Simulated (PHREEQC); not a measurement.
Model water analysis in mg/L, 25 °C, pH 7.39, pe 12.6: Na 276; K 0.000747; Ca 229; Mg 146; Cl 757; S(6) as SO4 391; Alkalinity as HCO3 407; Ba 2.75; Cd 7.07; B 3.38.

Valence states are taken as typed.

Computed with PHREEQC (ion-association model, wateq4f.dat).

No solid was allowed to form.

### Question
Order these Ba species by the share of Ba that they hold, largest first: BaCO3, Ba+2, BaHCO3+, BaSO4.

### Answer
Ba+2 (75 %), BaSO4 (22 %), BaHCO3+ (2.1 %), BaCO3 (0.11 %)

The pH is 7.39 and the ionic strength 0.0454 mol/kgw. Examples of supersaturated solids here: Otavite, Barite. Others may be too. Species that the database lacks are ignored.
